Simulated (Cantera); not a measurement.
A freely propagating, adiabatic, planar premixed flame of C2H6 : O2 : N2 = 1 : 4.49 : 16.9 (molar parts), equivalence ratio 0.78, unburnt at 550 K and 1.00 atm; mixture-averaged transport, grid criteria slope 0.08 and curve 0.16, no radiation.

Detailed kinetics in Cantera: GRI-Mech 3.0 (53 species, 325 reactions). Burning velocities carry a grid error of a few per cent, more on coarse grids.

Predict: laminar burning velocity; thermal thickness; peak x(C2H4); peak x(CH2); peak x(H); peak x(CO).


| Property | Value |
|---|---|
| laminar burning velocity | 94.9 cm/s |
| thermal thickness | 0.341 mm |
| peak x(C2H4) | 0.00452 |
| peak x(CH2) | 3.57e-5 |
| peak x(H) | 0.00515 |
| peak x(CO) | 0.0465 |
